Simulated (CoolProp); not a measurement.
The fluid at 298.15 K and 13.9 MPa is throttled through a valve to 3.64 MPa with no heat exchange. The same conditions are run with several fluids, on thermodynamics alone (safety and materials aside).

Values from CoolProp's reference Helmholtz-energy equation of state of each fluid (R114: Platzer 1990; R1234ze(Z): Akasaka 2019; 1-butene: Lemmon 2005; propyne: Polt 1992; R245fa: Akasaka 2015). The equations of Platzer and Polt are older, rougher fits.

Problem. Rank R114, R1234ze(Z), 1-butene, propyne, R245fa by temperature change (K), highest first.

Solution. 1-butene (+3.3), R114 (+3.2), R1234ze(Z) (+2.8), R245fa (+2.7), propyne (+2.1)

```csv
fluid,final density (kg/m³)
R114,1460
R1234ze(Z),1230
1-butene,590
propyne,613
R245fa,1340
```
